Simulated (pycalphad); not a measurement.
All values are pycalphad results on the COST 507 light-alloy database (1999) (1 atm), not direct measurements. The data set is of 1999 and partly superseded. Diffusion is slow at the low end, where real alloys seldom reach equilibrium.

Which phases does B-95 at.% N hold at 2207 K, with what compositions and amounts?

BN_HP4 with 50.0 at.% N and gas with >99.99 at.% N. The lever rule gives (95 − 50.0)/(100.0 − 50.0) = 0.90 of gas and 0.10 of BN_HP4.

Which phases does B-10 at.% N hold at 1087 K, with what compositions and amounts?

β-boron with none at.% N and BN_HP4 with 50.0 at.% N. The lever rule gives (10 − 0.0)/(50.0 − 0.0) = 0.20 of BN_HP4 and 0.80 of β-boron.

Which phases does B-71 at.% N hold at 2527 K, with what compositions and amounts?

BN_HP4 with 50.0 at.% N and gas with >99.99 at.% N. The lever rule gives (71 − 50.0)/(100.0 − 50.0) = 0.42 of gas and 0.58 of BN_HP4.

Which phases does B-4 at.% N hold at 2580 K, with what compositions and amounts?

liquid with 0.01 at.% N and BN_HP4 with 50.0 at.% N. The lever rule gives (4 − 0.0)/(50.0 − 0.0) = 0.08 of BN_HP4 and 0.92 of liquid.

Database names, with the compositions (at.%) that they take in these runs: BN_HP4: B 50 N 50. An entry "none" or "no" means that the model of the phase leaves that element out.
